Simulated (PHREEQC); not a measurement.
Part of a PHREEQC output (ion-association model, phreeqc.dat) (species under 1e-09 mol/kgw left out):

```
Initial solution 1.

-----------------------------Solution composition------------------------------

	Elements           Molality       Moles

	F                 1.300e-01   1.300e-01
	N(-3)             1.000e-02   1.000e-02

----------------------------Description of solution----------------------------

                                       pH  =   2.176      Charge balance
                                       pe  =   4.000
    Specific Conductance (µS/cm,  25°C)  = 3678
                        Density (g/cm³)  =   0.99819
                               Volume (L)  =   1.00459
                        Activity of water  =   0.998
                 Ionic strength (mol/kgw)  =   1.745e-02
                       Mass of water (kg)  =   1.000e+00
                 Total alkalinity (eq/kg)  =  -1.200e-01
                       Temperature (°C)  =  25.00
                  Electrical balance (eq)  =  -2.927e-11
 Percent error, 100*(Cat-|An|)/(Cat+|An|)  =  -0.00
                               Iterations  =   8
                                  Total H  = 1.111724e+02
                                  Total O  = 5.550622e+01

----------------------------Distribution of species----------------------------

                                               Log       Log       Log    mole V
   Species          Molality    Activity  Molality  Activity     Gamma  cm³/mol

   H+              7.449e-03   6.663e-03    -2.128    -2.176    -0.048      0.00
   H2O             5.551e+01   9.976e-01     1.744    -0.001     0.000     18.07
F             1.300e-01
   HF              1.075e-01   1.079e-01    -0.969    -0.967     0.002     12.50
   F-              1.235e-02   1.080e-02    -1.908    -1.967    -0.058     -1.22
   HF2-            5.095e-03   4.470e-03    -2.293    -2.350    -0.057     22.16
N(-3)         1.000e-02
   NH4+            1.000e-02   8.694e-03    -2.000    -2.061    -0.061     18.05

------------------------------Saturation indices-------------------------------

  Phase               SI** log IAP   log K(298 K,   1 atm)

  H2(g)           -12.40    -15.50   -3.10  H2
  H2O(g)           -1.50     -0.00    1.50  H2O
  NH3(g)          -10.92     -9.13    1.80  NH3
  O2(g)           -58.48    -61.38   -2.89  O2

**For a gas, SI = log10(fugacity). Fugacity = pressure * phi / 1 atm.
  For ideal gases, phi = 1.
```

What share of the F does its main species hold, and what mean charge does dissolved F carry?

HF holds 83 % of the F; over all its species the charge per F is -0.13.

This is a speciation only: nothing precipitates in the calculation. Species that the database lacks are ignored. Rows of some solids may be left out of the saturation table. The pe isn't typed and stays at its default of 4, so the indices of metals, sulfur and redox gases mean little. The printed conductance leaves out ions that have no diffusion coefficient in the database.
